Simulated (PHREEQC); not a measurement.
Part of a PHREEQC output (ion-association model, wateq4f.dat) (species under 1e-09 mol/kgw left out):

```
Initial solution 1.

-----------------------------Solution composition------------------------------

	Elements           Molality       Moles

	Cl                1.740e-03   1.740e-03
	Fe(3)             5.800e-04   5.800e-04

----------------------------Description of solution----------------------------

                                       pH  =   3.183      Charge balance
                                       pe  =   4.000
                        Activity of water  =   1.000
                 Ionic strength (mol/kgw)  =   2.278e-03
                       Mass of water (kg)  =   1.000e+00
                 Total alkalinity (eq/kg)  =  -1.160e-03
                       Temperature (°C)  =  25.00
                  Electrical balance (eq)  =   4.864e-14
 Percent error, 100*(Cat-|An|)/(Cat+|An|)  =   0.00
                               Iterations  =   9
                                  Total H  = 1.110138e+02
                                  Total O  = 5.550691e+01

----------------------------Distribution of species----------------------------

                                               Log       Log       Log    mole V
   Species          Molality    Activity  Molality  Activity     Gamma  cm³/mol

   H+              6.887e-04   6.557e-04    -3.162    -3.183    -0.021      0.00
   H2O             5.551e+01   9.999e-01     1.744    -0.000     0.000     18.07
Cl            1.740e-03
   Cl-             1.738e-03   1.648e-03    -2.760    -2.783    -0.023     (0)
   FeCl+2          1.835e-06   1.491e-06    -5.736    -5.827    -0.090     (0)
   FeCl2+          1.157e-08   1.098e-08    -7.937    -7.960    -0.023     (0)
Fe(3)         5.800e-04
   FeOH+2          3.630e-04   2.949e-04    -3.440    -3.530    -0.090     (0)
   Fe(OH)2+        1.568e-04   1.489e-04    -3.805    -3.827    -0.022     (0)
   Fe+3            4.660e-05   2.995e-05    -4.332    -4.524    -0.192     (0)
   Fe2(OH)2+4      5.438e-06   2.340e-06    -5.265    -5.631    -0.366     (0)
   FeCl+2          1.835e-06   1.491e-06    -5.736    -5.827    -0.090     (0)
   Fe3(OH)4+5      2.719e-07   7.281e-08    -6.566    -7.138    -0.572     (0)
   Fe(OH)3         2.924e-08   2.926e-08    -7.534    -7.534     0.000     (0)
   FeCl2+          1.157e-08   1.098e-08    -7.937    -7.960    -0.023     (0)

------------------------------Saturation indices-------------------------------

  Phase               SI** log IAP   log K(298 K,   1 atm)

  Fe(OH)2.7Cl.3     6.28      3.24   -3.04  Fe(OH)2.7Cl0.3
  Fe(OH)3(a)        0.14      5.03    4.89  Fe(OH)3
  Goethite          6.03      5.03   -1.00  FeOOH
  H2(g)           -14.37    -17.52   -3.15  H2
  H2O(g)           -1.51     -0.00    1.51  H2O
  Hematite         14.06     10.05   -4.01  Fe2O3
  Maghemite         3.67     10.05    6.39  Fe2O3
  O2(g)           -54.45    -57.35   -2.89  O2

**For a gas, SI = log10(fugacity). Fugacity = pressure * phi / 1 atm.
  For ideal gases, phi = 1.
```

**Question.** What share of the Fe does its main species hold, and what mean charge does dissolved Fe carry?

**Answer.** FeOH+2 holds 63 % of the Fe; over all its species the charge per Fe is 1.81.

This is a speciation only: nothing precipitates in the calculation. Examples of supersaturated solids here: Fe(OH)3(a), Hematite (slow to form). Others may be too. Rows of some solids may be left out of the saturation table. The pe isn't typed and stays at its default of 4, so the indices of metals, sulfur and redox gases mean little.
